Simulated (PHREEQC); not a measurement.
Part of a PHREEQC output (ion-association model, phreeqc.dat) (species under 1e-09 mol/kgw left out):

```
Initial solution 1.

-----------------------------Solution composition------------------------------

	Elements           Molality       Moles

	Cl                4.600e-03   4.600e-03
	F                 1.200e-03   1.200e-03
	Na                1.200e-03   1.200e-03
	S(6)              4.300e-05   4.300e-05
	Zn                2.343e-03   2.343e-03

----------------------------Description of solution----------------------------

                                       pH  =   5.606      Charge balance
                                       pe  =   4.000
    Specific Conductance (µS/cm,  66°C)  = 1348
                        Density (g/cm³)  =   0.98034
                               Volume (L)  =   1.02043
                        Activity of water  =   1.000
                 Ionic strength (mol/kgw)  =   7.958e-03
                       Mass of water (kg)  =   1.000e+00
                 Total alkalinity (eq/kg)  =   1.060e-15
                       Temperature (°C)  =  66.00
                  Electrical balance (eq)  =   2.627e-14
 Percent error, 100*(Cat-|An|)/(Cat+|An|)  =   0.00
                               Iterations  =   6
                                  Total H  = 1.110125e+02
                                  Total O  = 5.550640e+01

----------------------------Distribution of species----------------------------

                                               Log       Log       Log    mole V
   Species          Molality    Activity  Molality  Activity     Gamma  cm³/mol

   H+              2.709e-06   2.477e-06    -5.567    -5.606    -0.039      0.00
   OH-             5.918e-08   5.340e-08    -7.228    -7.272    -0.045     -4.02
   H2O             5.551e+01   9.998e-01     1.744    -0.000     0.000     18.38
Cl            4.600e-03
   Cl-             4.511e-03   4.073e-03    -2.346    -2.390    -0.044     17.97
   ZnCl+           8.793e-05   7.945e-05    -4.056    -4.100    -0.044     11.42
   ZnCl2           3.909e-07   3.917e-07    -6.408    -6.407     0.001     51.52
   ZnOHCl          8.035e-08   8.050e-08    -7.095    -7.094     0.001     (0)
   ZnCl3-          2.459e-09   2.222e-09    -8.609    -8.653    -0.044     18.81
F             1.200e-03
   F-              1.153e-03   1.040e-03    -2.938    -2.983    -0.045     -1.94
   ZnF+            3.782e-05   3.418e-05    -4.422    -4.466    -0.044     (0)
   HF              8.526e-06   8.542e-06    -5.069    -5.068     0.001     13.67
   NaF             6.485e-07   6.497e-07    -6.188    -6.187     0.001      8.25
   HF2-            4.319e-08   3.903e-08    -7.365    -7.409    -0.044     22.62
Na            1.200e-03
   Na+             1.199e-03   1.085e-03    -2.921    -2.964    -0.043     -0.07
   NaF             6.485e-07   6.497e-07    -6.188    -6.187     0.001      8.25
   NaSO4-          1.661e-07   1.507e-07    -6.780    -6.822    -0.042     11.33
S(6)          4.300e-05
   SO4-2           3.275e-05   2.204e-05    -4.485    -4.657    -0.172     16.13
   ZnSO4           1.006e-05   1.008e-05    -4.997    -4.996     0.001     17.58
   NaSO4-          1.661e-07   1.507e-07    -6.780    -6.822    -0.042     11.33
   HSO4-           1.626e-08   1.470e-08    -7.789    -7.833    -0.044     41.47
   Zn(SO4)2-2      2.052e-09   1.369e-09    -8.688    -8.864    -0.176      8.93
Zn            2.343e-03
   Zn+2            2.196e-03   1.479e-03    -2.658    -2.830    -0.172    -27.58
   ZnCl+           8.793e-05   7.945e-05    -4.056    -4.100    -0.044     11.42
   ZnF+            3.782e-05   3.418e-05    -4.422    -4.466    -0.044     (0)
   ZnOH+           1.115e-05   1.008e-05    -4.953    -4.997    -0.044     (0)
   ZnSO4           1.006e-05   1.008e-05    -4.997    -4.996     0.001     17.58
   ZnCl2           3.909e-07   3.917e-07    -6.408    -6.407     0.001     51.52
   ZnOHCl          8.035e-08   8.050e-08    -7.095    -7.094     0.001     (0)
   Zn(OH)2         3.028e-09   3.033e-09    -8.519    -8.518     0.001     (0)
   ZnCl3-          2.459e-09   2.222e-09    -8.609    -8.653    -0.044     18.81
   Zn(SO4)2-2      2.052e-09   1.369e-09    -8.688    -8.864    -0.176      8.93

------------------------------Saturation indices-------------------------------

  Phase               SI** log IAP   log K(339 K,   1 atm)

  H2(g)           -19.38    -22.52   -3.14  H2
  H2O(g)           -0.59     -0.00    0.59  H2O
  Halite           -6.95     -5.35    1.60  NaCl
  O2(g)           -32.63    -35.71   -3.08  O2
  Zn(OH)2(e)       -3.12      8.38   11.50  Zn(OH)2

**For a gas, SI = log10(fugacity). Fugacity = pressure * phi / 1 atm.
  For ideal gases, phi = 1.
```

Q: What share of the S does its main species hold, and what mean charge does dissolved S carry?

A: SO4-2 holds 76 % of the S; over all its species the charge per S is -1.53.

No solid was allowed to form. Complexes and solids missing from the database can't appear. Constants without temperature data keep their 25 °C values here. Rows of some solids may be left out of the saturation table. The pe isn't typed and stays at its default of 4, so the indices of metals, sulfur and redox gases mean little. Solids whose constants lack an enthalpy keep their 25 °C log K in the table.
